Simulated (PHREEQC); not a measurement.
Part of a PHREEQC output (ion-association model, wateq4f.dat) (species under 1e-09 mol/kgw left out):

```
Initial solution 1.

-----------------------------Solution composition------------------------------

	Elements           Molality       Moles

	Cl                6.200e-05   6.200e-05
	Na                1.980e-02   1.980e-02
	S(6)              1.190e-02   1.190e-02
	Zn                2.031e-03   2.031e-03

----------------------------Description of solution----------------------------

                                       pH  =   6.160      Charge balance
                                       pe  =   4.000
                        Activity of water  =   0.999
                 Ionic strength (mol/kgw)  =   3.334e-02
                       Mass of water (kg)  =   1.000e+00
                 Total alkalinity (eq/kg)  =   4.103e-13
                       Temperature (°C)  =  25.00
                  Electrical balance (eq)  =   1.208e-11
 Percent error, 100*(Cat-|An|)/(Cat+|An|)  =   0.00
                               Iterations  =   4
                                  Total H  = 1.110124e+02
                                  Total O  = 5.555382e+01

----------------------------Distribution of species----------------------------

                                               Log       Log       Log    mole V
   Species          Molality    Activity  Molality  Activity     Gamma  cm³/mol

   H+              7.958e-07   6.924e-07    -6.099    -6.160    -0.060      0.00
   OH-             1.725e-08   1.445e-08    -7.763    -7.840    -0.077     (0)
   H2O             5.551e+01   9.994e-01     1.744    -0.000     0.000     18.07
Cl            6.200e-05
   Cl-             6.189e-05   5.190e-05    -4.208    -4.285    -0.076     (0)
   ZnCl+           1.040e-07   8.746e-08    -6.983    -7.058    -0.075     (0)
   ZnOHCl          1.541e-09   1.553e-09    -8.812    -8.809     0.003     (0)
Na            1.980e-02
   Na+             1.928e-02   1.631e-02    -1.715    -1.787    -0.073     (0)
   NaSO4-          5.182e-04   4.407e-04    -3.285    -3.356    -0.070     (0)
S(6)          1.190e-02
   SO4-2           1.046e-02   5.390e-03    -1.980    -2.268    -0.288     (0)
   ZnSO4           7.850e-04   7.911e-04    -3.105    -3.102     0.003     (0)
   NaSO4-          5.182e-04   4.407e-04    -3.285    -3.356    -0.070     (0)
   Zn(SO4)2-2      6.830e-05   3.466e-05    -4.166    -4.460    -0.295     (0)
   HSO4-           4.296e-07   3.629e-07    -6.367    -6.440    -0.073     (0)
Zn            2.031e-03
   Zn+2            1.176e-03   6.261e-04    -2.929    -3.203    -0.274     (0)
   ZnSO4           7.850e-04   7.911e-04    -3.105    -3.102     0.003     (0)
   Zn(SO4)2-2      6.830e-05   3.466e-05    -4.166    -4.460    -0.295     (0)
   ZnOH+           1.174e-06   9.909e-07    -5.930    -6.004    -0.074     (0)
   ZnCl+           1.040e-07   8.746e-08    -6.983    -7.058    -0.075     (0)
   Zn(OH)2         1.630e-08   1.642e-08    -7.788    -7.785     0.003     (0)
   ZnOHCl          1.541e-09   1.553e-09    -8.812    -8.809     0.003     (0)

------------------------------Saturation indices-------------------------------

  Phase               SI** log IAP   log K(298 K,   1 atm)

  Bianchite        -3.71     -5.47   -1.76  ZnSO4:6H2O
  Goslarite        -3.51     -5.47   -1.96  ZnSO4:7H2O
  H2(g)           -20.32    -23.47   -3.15  H2
  H2O(g)           -1.51     -0.00    1.51  H2O
  Halite           -7.65     -6.07    1.58  NaCl
  Mirabilite       -4.73     -5.85   -1.11  Na2SO4:10H2O
  O2(g)           -42.55    -45.44   -2.89  O2
  Thenardite       -5.66     -5.84   -0.18  Na2SO4
  Zincite(c)       -2.02      9.12   11.14  ZnO
  Zincosite        -8.48     -5.47    3.01  ZnSO4
  Zn(OH)2-a        -3.33      9.12   12.45  Zn(OH)2
  Zn(OH)2-b        -2.63      9.12   11.75  Zn(OH)2
  Zn(OH)2-c        -3.08      9.12   12.20  Zn(OH)2
  Zn(OH)2-e        -2.38      9.12   11.50  Zn(OH)2
  Zn(OH)2-g        -2.59      9.12   11.71  Zn(OH)2
  Zn2(OH)2SO4      -3.86      3.64    7.50  Zn2(OH)2SO4
  Zn2(OH)3Cl       -7.41      7.79   15.20  Zn2(OH)3Cl
  Zn3O(SO4)2      -20.85     -1.83   19.02  ZnO:2ZnSO4
  Zn4(OH)6SO4      -6.53     21.87   28.40  Zn4(OH)6SO4
  Zn5(OH)8Cl2     -13.81     24.69   38.50  Zn5(OH)8Cl2
  ZnCl2           -18.80    -11.77    7.03  ZnCl2
  ZnMetal         -36.96    -11.20   25.76  Zn
  ZnO(a)           -2.19      9.12   11.31  ZnO
  ZnSO4:H2O        -4.90     -5.47   -0.57  ZnSO4:H2O

**For a gas, SI = log10(fugacity). Fugacity = pressure * phi / 1 atm.
  For ideal gases, phi = 1.
```

What share of the Na does its main species hold, and what mean charge does dissolved Na carry?

Na+ holds 97 % of the Na; over all its species the charge per Na is 0.95.

This is a speciation only: nothing precipitates in the calculation. Rows of some solids may be left out of the saturation table. The pe isn't typed and stays at its default of 4, so the indices of metals, sulfur and redox gases mean little.
